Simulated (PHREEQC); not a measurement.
Consider water at 25 °C with 0.066 mol/kgw KH2PO4, 0.00012 mol/kgw Na2CO3 and 0.003 mol/kgw KCl. Closed to the air; pH follows from the charge balance.

Equilibrium calculation in PHREEQC: ion-association model, phreeqc.dat.

```tsv
quantity	before	after
pH	4.70	9.73
ionic strength (mol/kgw)	0.0696	0.175
```

Question: Which change was made?
(A) KH2PO4 replaced by K2SO4 at the same molality
(B) Na2CO3 from 0.00012 to 0.00018 mol/kgw
(C) Na2CO3 from 0.00012 to 1.2e-05 mol/kgw
(D) diluted 2-fold with water
(E) KH2PO4 replaced by KBr at the same molality

Answer: A, KH2PO4 replaced by K2SO4 at the same molality

No solid was allowed to form.
